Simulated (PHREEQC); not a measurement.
PHREEQC input (ion-association model, wateq4f.dat):

```
SOLUTION_SPECIES
  PO4-3 + 3H+ = H3PO4  # constants of phreeqc.dat
    -log_k 21.721
    -delta_h -10.1 kJ
SOLUTION 1
  temp 80
  units mol/kgw
  pH 7 charge
  Cl 0.180073
  N(-3) 0.18
  P 0.0064
  Na 0.0128
  K 7.3e-05
END
```

Output (species under 1e-12 mol/kgw left out):

```
Initial solution 1.

-----------------------------Solution composition------------------------------

	Elements           Molality       Moles

	Cl                1.801e-01   1.801e-01
	K                 7.300e-05   7.300e-05
	N(-3)             1.800e-01   1.800e-01
	Na                1.280e-02   1.280e-02
	P                 6.400e-03   6.400e-03

----------------------------Description of solution----------------------------

                                       pH  =   6.356      Charge balance
                                       pe  =   4.000
                        Activity of water  =   0.994
                 Ionic strength (mol/kgw)  =   1.907e-01
                       Mass of water (kg)  =   1.000e+00
                 Total alkalinity (eq/kg)  =   6.400e-03
                       Temperature (°C)  =  80.00
                  Electrical balance (eq)  =   4.405e-15
 Percent error, 100*(Cat-|An|)/(Cat+|An|)  =   0.00
                               Iterations  =   8
                                  Total H  = 1.117388e+02
                                  Total O  = 5.553182e+01

----------------------------Distribution of species----------------------------

                                               Log       Log       Log    mole V
   Species          Molality    Activity  Molality  Activity     Gamma  cm³/mol

   OH-             8.048e-07   5.511e-07    -6.094    -6.259    -0.164     (0)
   H+              5.636e-07   4.405e-07    -6.249    -6.356    -0.107      0.00
   H2O             5.551e+01   9.936e-01     1.744    -0.003     0.000     18.54
Cl            1.801e-01
   Cl-             1.801e-01   1.241e-01    -0.745    -0.906    -0.162     (0)
K             7.300e-05
   K+              7.292e-05   5.027e-05    -4.137    -4.299    -0.162     (0)
   KHPO4-          7.640e-08   5.550e-08    -7.117    -7.256    -0.139     (0)
N(-3)         1.800e-01
   NH4+            1.757e-01   1.270e-01    -0.755    -0.896    -0.141     (0)
   NH3             4.263e-03   4.263e-03    -2.370    -2.370     0.000     (0)
Na            1.280e-02
   Na+             1.279e-02   9.210e-03    -1.893    -2.036    -0.142     (0)
   NaHPO4-         1.400e-05   1.017e-05    -4.854    -4.993    -0.139     (0)
P             6.400e-03
   H2PO4-          4.263e-03   3.097e-03    -2.370    -2.509    -0.139     (0)
   HPO4-2          2.123e-03   5.663e-04    -2.673    -3.247    -0.574     (0)
   NaHPO4-         1.400e-05   1.017e-05    -4.854    -4.993    -0.139     (0)
   H3PO4           3.343e-07   3.493e-07    -6.476    -6.457     0.019     (0)
   KHPO4-          7.640e-08   5.550e-08    -7.117    -7.256    -0.139     (0)
   PO4-3           2.867e-08   1.466e-09    -7.543    -8.834    -1.291     (0)

------------------------------Saturation indices-------------------------------

  Phase               SI** log IAP   log K(353 K,   1 atm)

  H2(g)           -20.71    -24.06   -3.35  H2
  H2O(g)           -0.31     -0.00    0.31  H2O
  Halite           -4.63     -2.94    1.69  NaCl
  NH3(g)           -3.21     -2.37    0.84  NH3
  O2(g)           -26.17    -29.27   -3.11  O2

**For a gas, SI = log10(fugacity). Fugacity = pressure * phi / 1 atm.
  For ideal gases, phi = 1.
```

This is a speciation only: nothing precipitates in the calculation. Complexes and solids missing from the database can't appear. H3PO4, which wateq4f.dat lacks, is added to it with the constant of phreeqc.dat. At this temperature some constants are extrapolated from 25 °C, and those without enthalpy data are left unchanged. Rows of some solids may be left out of the saturation table. The pe isn't typed and stays at its default of 4, so the indices of metals, sulfur and redox gases mean little. Solids whose constants lack an enthalpy keep their 25 °C log K in the table.
